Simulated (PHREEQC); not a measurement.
PHREEQC input (ion-association model, phreeqc.dat):

```
SOLUTION 1
  temp 10
  units mol/kgw
  pH 7 charge
  N(5) 0.194
  Cu(2) 0.097
  Cl 0.00099
  K 0.00099
END
```

Output:

```
Initial solution 1.

-----------------------------Solution composition------------------------------

	Elements           Molality       Moles

	Cl                9.900e-04   9.900e-04
	Cu(2)             9.700e-02   9.700e-02
	K                 9.900e-04   9.900e-04
	N(5)              1.940e-01   1.940e-01

----------------------------Description of solution----------------------------

                                       pH  =   4.424      Charge balance
                                       pe  =   4.000
    Specific Conductance (µS/cm,  10°C)  = 11533
                        Density (g/cm³)  =   1.01492
                               Volume (L)  =   1.00329
                        Activity of water  =   0.995
                 Ionic strength (mol/kgw)  =   2.919e-01
                       Mass of water (kg)  =   1.000e+00
                 Total alkalinity (eq/kg)  =   4.657e-13
                       Temperature (°C)  =  10.00
                  Electrical balance (eq)  =   8.697e-13
 Percent error, 100*(Cat-|An|)/(Cat+|An|)  =   0.00
                               Iterations  =   9
                                  Total H  = 1.110125e+02
                                  Total O  = 5.608826e+01

----------------------------Distribution of species----------------------------

                                               Log       Log       Log    mole V
   Species          Molality    Activity  Molality  Activity     Gamma  cm³/mol

   H+              4.783e-05   3.765e-05    -4.320    -4.424    -0.104      0.00
   OH-             1.140e-10   7.775e-11    -9.943   -10.109    -0.166     -4.28
   H2O             5.551e+01   9.950e-01     1.744    -0.002     0.000     18.02
Cl            9.900e-04
   Cl-             9.556e-04   6.625e-04    -3.020    -3.179    -0.159     17.80
   CuCl+           3.439e-05   2.392e-05    -4.464    -4.621    -0.158      6.11
   CuCl2           6.707e-09   7.174e-09    -8.173    -8.144     0.029      8.95
   CuCl3-          1.833e-14   1.275e-14   -13.737   -13.895    -0.158     (0)
   CuCl4-2         1.096e-19   2.936e-20   -18.960   -19.532    -0.572     (0)
Cu(2)         9.700e-02
   Cu+2            9.692e-02   2.907e-02    -1.014    -1.537    -0.523    -25.71
   CuCl+           3.439e-05   2.392e-05    -4.464    -4.621    -0.158      6.11
   Cu2(OH)2+2      1.800e-05   5.383e-06    -4.745    -5.269    -0.524     (0)
   CuOH+           1.105e-05   7.683e-06    -4.957    -5.114    -0.158     (0)
   Cu(OH)2         3.967e-07   4.243e-07    -6.402    -6.372     0.029     (0)
   CuCl2           6.707e-09   7.174e-09    -8.173    -8.144     0.029      8.95
   CuCl3-          1.833e-14   1.275e-14   -13.737   -13.895    -0.158     (0)
   Cu(OH)3-        9.136e-16   6.757e-16   -15.039   -15.170    -0.131     (0)
   CuCl4-2         1.096e-19   2.936e-20   -18.960   -19.532    -0.572     (0)
   Cu(OH)4-2       1.191e-23   3.563e-24   -22.924   -23.448    -0.524     (0)
H(0)          2.196e-20
   H2              1.098e-20   1.174e-20   -19.959   -19.930     0.029     28.63
K             9.900e-04
   K+              9.900e-04   6.818e-04    -3.004    -3.166    -0.162      8.80
N(5)          1.940e-01
   NO3-            1.940e-01   1.294e-01    -0.712    -0.888    -0.176     28.15
O(0)          0.000e+00
   O2              0.000e+00   0.000e+00   -57.650   -57.621     0.029     28.95

------------------------------Saturation indices-------------------------------

  Phase               SI** log IAP   log K(283 K,   1 atm)

  H2(g)           -16.88    -19.93   -3.05  H2
  H2O(g)           -1.91     -0.00    1.91  H2O
  O2(g)           -54.86    -57.62   -2.77  O2
  Sylvite          -7.17     -6.35    0.82  KCl

**For a gas, SI = log10(fugacity). Fugacity = pressure * phi / 1 atm.
  For ideal gases, phi = 1.
```

Precipitation was switched off in this run. Complexes and solids missing from the database can't appear. Away from 25 °C the constants follow the database's enthalpies or fits; those with neither stay at their 25 °C values. Rows of some solids may be left out of the saturation table. The pe isn't typed and stays at its default of 4, so the indices of metals, sulfur and redox gases mean little. Solids whose constants lack an enthalpy keep their 25 °C log K in the table.
